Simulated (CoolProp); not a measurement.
A single-stage vapour-compression cycle with the fluid: evaporating at 221.15 K (dew point), condensing at 286.15 K (bubble point), superheat 8 K, subcooling 5 K, compressor efficiency 0.65, no pressure losses. The same conditions are run with several fluids, on thermodynamics alone (safety and materials aside).

The numbers come from the reference Helmholtz-energy equation of state of each fluid (R410A: Lemmon 2003; R134a: Tillner-Roth 1994; R143a: Lemmon and Jacobsen 2000; R1123: Akasaka 2020; propylene: Lemmon 2013) in CoolProp. Blends and air are pseudo-pure fits.

```
fluid      cooling COP  pressure ratio  discharge temperature (K)  refrigerating effect (kJ/kg)  volumetric capacity (kJ/m³)
---------  -----------  --------------  -------------------------  ----------------------------  ---------------------------
R410A             1.67            12.1                      378.8                           193                          749
R134a             1.73            17.5                      348.8                           161                          229
R143a             1.66            11.3                      340.3                           152                          559
R1123             1.61            9.78                      348.0                           141                         1010
propylene         1.73            10.2                      357.4                           315                          591
```
